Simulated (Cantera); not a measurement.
# Equilibrium for sublimation and decomposition of ceramics: SiC + Si + N₂

Input: 1 mol SiC, 0.036 mol Si, 0.027 mol N₂.

Method: chemical equilibrium by Gibbs-energy minimisation in Cantera with the NASA 1993 tables (ideal gas, pure condensed phases). Candidate condensed phases: C, Si, SiC, Si₃N₄; 20 gas species. Mutual solubility and eutectic melting of coexisting phases are not modelled. Equilibrium is a limit: real reactors are often held back by kinetics, nucleation or transport.

### Question
Map the stable condensed phases over T = 2550, 2575, 2600, 2625, 2650, 2675, 2700, 2725, 2750 °C and P in Pa = 1, 4, 16, 63, 250, 1000, 4000, 16000, 63000, 250000, 1000000.

### Answer
```
T in °C \ P in Pa
               1       4      16      63     250    1000    4000   16000   63000  250000 1000000
   2750        A       A       A       A       A       A       B       B       C       C       C
   2725        A       A       A       A       A       A       B       D       C       C       C
   2700        A       A       A       A       A       B       B       E       C       C       C
   2675        A       A       A       A       A       B       B       E       C       C       C
   2650        A       A       A       A       A       B       B       E       C       C       C
   2625        A       A       A       A       B       B       B       C       C       C       C
   2600        A       A       A       A       B       B       B       C       C       C       C
   2575        A       A       A       A       B       B       B       C       C       C       C
   2550        A       A       A       A       B       B       D       C       C       C       C
```
A: gas only; B: C; C: Si + SiC; D: C + SiC; E: SiC.
